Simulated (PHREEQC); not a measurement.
Solution (17 °C): 0.0016 mol/kgw H2SO4, 4.1e-05 mol/kgw ZnSO4 and 0.0044 mol/kgw NiSO4. Closed to the air; pH follows from the charge balance.

The numbers come from PHREEQC with the ion-association model, wateq4f.dat.

Task: Give the saturation index SI = log(IAP/K) of Morenosite (NiSO4:7H2O), Goslarite (ZnSO4:7H2O), before anything precipitates. Which could form?

Result: Morenosite -2.84; Goslarite -5.28. All of them are undersaturated. (pH 2.63.)

A positive SI says that a solid can form, not how fast.
